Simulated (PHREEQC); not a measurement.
Make-up at 58 °C: 130 mmol/kgw CuSO4, 24 mmol/kgw H2SO4 and 0.67 mmol/kgw FeCl3. Closed to the air; pH follows from the charge balance.

The numbers come from PHREEQC with the ion-association model, wateq4f.dat.

Problem. Give the saturation index SI = log(IAP/K) of Goethite (FeOOH), Cu(OH)2 (Cu(OH)2), before anything precipitates. Which could form?

Solution. Goethite +2.29; Cu(OH)2 -5.13. Supersaturated: Goethite. (pH 2.06.)

Away from 25 °C the constants follow the database's enthalpies or fits; those with neither stay at their 25 °C values.

A positive SI says that a solid can form, not how fast.
